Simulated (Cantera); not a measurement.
An isothermal, constant-pressure homogeneous reactor starts with C2H6 : O2 : N2 = 0.0048 : 0.033 : 1 (molar parts), equivalence ratio 0.51, at 1275 K and 1.10 bar.

Computed with Cantera and GRI-Mech 3.0 (53 species, 325 reactions).

x: mole fraction; the columns are a selection and need not sum to one.

```json
[
 {"t (s)": "3.00e-6", "x C2H6": "0.00463", "x O2": "0.0318", "x NO": "<1e-12", "x H2O2": "<1e-12", "x H": "2.28e-10", "x N2O": "<1e-12"},
 {"t (s)": "9.53e-6", "x C2H6": "0.00462", "x O2": "0.0318", "x NO": "<1e-12", "x H2O2": "<1e-12", "x H": "(withheld)", "x N2O": "<1e-12"},
 {"t (s)": "3.02e-5", "x C2H6": "0.00462", "x O2": "0.0318", "x NO": "<1e-12", "x H2O2": "<1e-12", "x H": "(withheld)", "x N2O": "<1e-12"},
 {"t (s)": "9.60e-5", "x C2H6": "0.00462", "x O2": "0.0318", "x NO": "<1e-12", "x H2O2": "2.33e-10", "x H": "(withheld)", "x N2O": "1.38e-12"},
 {"t (s)": "0.000305", "x C2H6": "0.00437", "x O2": "0.0317", "x NO": "<1e-12", "x H2O2": "1.60e-6", "x H": "(withheld)", "x N2O": "1.69e-10"},
 {"t (s)": "0.000968", "x C2H6": "0.000123", "x O2": "0.0253", "x NO": "7.12e-9", "x H2O2": "2.96e-6", "x H": "(withheld)", "x N2O": "6.00e-9"},
 {"t (s)": "0.00307", "x C2H6": "<1e-12", "x O2": "0.0166", "x NO": "5.34e-7", "x H2O2": "2.54e-7", "x H": "(withheld)", "x N2O": "3.40e-7"},
 {"t (s)": "0.00976", "x C2H6": "<1e-12", "x O2": "0.0157", "x NO": "5.76e-7", "x H2O2": "7.83e-8", "x H": "(withheld)", "x N2O": "5.04e-7"},
 {"t (s)": "0.0310", "x C2H6": "<1e-12", "x O2": "0.0156", "x NO": "5.81e-7", "x H2O2": "1.44e-8", "x H": "(withheld)", "x N2O": "5.80e-7"},
 {"t (s)": "0.0984", "x C2H6": "<1e-12", "x O2": "0.0156", "x NO": "5.86e-7", "x H2O2": "2.15e-9", "x H": "(withheld)", "x N2O": "5.68e-7"},
 {"t (s)": "0.312", "x C2H6": "<1e-12", "x O2": "0.0156", "x NO": "5.91e-7", "x H2O2": "3.78e-10", "x H": "5.35e-10", "x N2O": "4.44e-7"},
 {"t (s)": "0.992", "x C2H6": "<1e-12", "x O2": "0.0156", "x NO": "5.92e-7", "x H2O2": "1.26e-10", "x H": "9.96e-11", "x N2O": "1.91e-7"},
 {"t (s)": "3.15", "x C2H6": "<1e-12", "x O2": "0.0156", "x NO": "5.92e-7", "x H2O2": "8.45e-11", "x H": "5.68e-11", "x N2O": "1.93e-8"},
 {"t (s)": "10.0", "x C2H6": "<1e-12", "x O2": "0.0156", "x NO": "5.92e-7", "x H2O2": "8.17e-11", "x H": "5.42e-11", "x N2O": "7.89e-9"}
]
```

**Question.** Fill in the missing entries.

**Answer.** 
- 9.53e-6, x H: 1.39e-9
- 3.02e-5, x H: 1.37e-8
- 9.60e-5, x H: 1.82e-7
- 0.000305, x H: 6.36e-6
- 0.000968, x H: 0.000122
- 0.00307, x H: 7.26e-5
- 0.00976, x H: 4.87e-6
- 0.0310, x H: 2.17e-7
- 0.0984, x H: 8.84e-9
